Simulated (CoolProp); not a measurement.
A simple Rankine cycle with 1-butene: condensing at 288.15 K, boiler at 3.1 MPa, turbine inlet 405.9 K, turbine efficiency 0.8, pump efficiency 0.6, no recuperator. Each further row changes one setting.

Values from CoolProp's reference Helmholtz-energy equation of state, Lemmon 2005. It is a short technical equation, of lower accuracy than the large ones.

```json
[
 {"case": "as stated", "thermal efficiency (%)": "16.3", "net work (kJ/kg)": "77.7", "heat in (kJ/kg)": "478", "turbine exit temperature (K)": "306.2", "volume ratio over the turbine": "18.6"},
 {"case": "turbine inlet 425.9 K", "thermal efficiency (%)": "___", "net work (kJ/kg)": "91.1", "heat in (kJ/kg)": "542", "turbine exit temperature (K)": "___", "volume ratio over the turbine": "___"},
 {"case": "condensing temperature 280.15 K", "thermal efficiency (%)": "17.4", "net work (kJ/kg)": "___", "heat in (kJ/kg)": "496", "turbine exit temperature (K)": "___", "volume ratio over the turbine": "24.1"},
 {"case": "boiler pressure 2.17 MPa", "thermal efficiency (%)": "15.3", "net work (kJ/kg)": "80.4", "heat in (kJ/kg)": "___", "turbine exit temperature (K)": "332.7", "volume ratio over the turbine": "10.6"},
 {"case": "turbine efficiency 0.7", "thermal efficiency (%)": "14.0", "net work (kJ/kg)": "67.0", "heat in (kJ/kg)": "478", "turbine exit temperature (K)": "___", "volume ratio over the turbine": "19.1"}
]
```

**Question.** What belongs in the gaps?

**Answer.** 
- turbine inlet 425.9 K, thermal efficiency (%): 16.8
- turbine inlet 425.9 K, turbine exit temperature (K): 336.5
- turbine inlet 425.9 K, volume ratio over the turbine: 16.2
- condensing temperature 280.15 K, net work (kJ/kg): 86.4
- condensing temperature 280.15 K, turbine exit temperature (K): 299.5
- boiler pressure 2.17 MPa, heat in (kJ/kg): 525
- turbine efficiency 0.7, turbine exit temperature (K): 312.7
